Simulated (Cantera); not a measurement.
A perfectly stirred reactor is fed with 7.13 % C₂H₄, 19.5 % O₂, 73.4 % N₂, at 4.93 atm; it is adiabatic with a 350 K inlet, and is followed from long to short residence time, starting on the burning branch (τ in s: 0.071, 0.024, 0.0084, 0.0029, 0.00099, 0.00034, 0.00012, 4e-05, 1.4e-05, 4.8e-06).

Model: GRI-Mech 3.0 (53 species, 325 reactions), integrated in Cantera. GRI-Mech 3.0 was tuned for natural gas; its chemistry of ethylene as a main component is partial and can be far from experiment.

Question: Predict: blow-out, bracketed by the residence times tried; x(C₂H₄) at τ = 71.0 ms; x(O₂) at τ = 71.0 ms; x(NO) at τ = 71.0 ms; x(O) at τ = 71.0 ms; x(C₂H) at τ = 71.0 ms; x(C₂H₄) at τ = 0.340 ms; x(O₂) at τ = 0.340 ms; x(NO) at τ = 0.340 ms; x(O) at τ = 0.340 ms; x(C₂H) at τ = 0.340 ms.

Answer: blow-out, bracketed by the residence times tried: burning at 14.0 µs, out at 4.80 µs
x(C₂H₄) at τ = 71.0 ms: 4.32e-7
x(O₂) at τ = 71.0 ms: 0.00162
x(NO) at τ = 71.0 ms: 0.00156
x(O) at τ = 71.0 ms: 0.000223
x(C₂H) at τ = 71.0 ms: 1.29e-8
x(C₂H₄) at τ = 0.340 ms: 3.67e-5
x(O₂) at τ = 0.340 ms: 0.00864
x(NO) at τ = 0.340 ms: 0.000567
x(O) at τ = 0.340 ms: 0.00147
x(C₂H) at τ = 0.340 ms: 7.42e-7
